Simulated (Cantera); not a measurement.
An adiabatic, constant-volume homogeneous reactor starts with C₂H₄ : O₂ : N₂ = 1 : 6.98 : 55.8 (molar parts), equivalence ratio 0.43, at 1350 K and 5.00 bar. Integrator tolerance rtol = 1e-08.

Cantera simulation using GRI-Mech 3.0 (53 species, 325 reactions); the numbers are that mechanism's predictions, not measurements. GRI-Mech 3.0 was tuned for natural gas; its chemistry of ethylene as a main component is partial and can be far from experiment.

Task: What does this change do: 0.25 parts H2 added?

Result: 
| quantity | before | after |
|---|---|---|
| time of steepest temperature rise | 50.9 µs | 34.8 µs |
| temperature at 1.00 s | 2064 K | 2091 K |
| equilibrium temperature | 2062 K | 2090 K |
| x(C₂H₄) at 1.00 s | <1e-12 (gas-phase equilibrium <1e-12) | <1e-12 (gas-phase equilibrium <1e-12) |
| x(O₂) at 1.00 s | 0.0599 (gas-phase equilibrium 0.0597) | 0.0575 (gas-phase equilibrium 0.0574) |
| x(CO₂) at 1.00 s | 0.0312 (gas-phase equilibrium 0.0312) | 0.0312 (gas-phase equilibrium 0.0312) |
| x(C₂H₂) at 1.00 s | <1e-12 (gas-phase equilibrium <1e-12) | <1e-12 (gas-phase equilibrium <1e-12) |
| x(HCN) at 1.00 s | <1e-12 (gas-phase equilibrium <1e-12) | <1e-12 (gas-phase equilibrium <1e-12) |
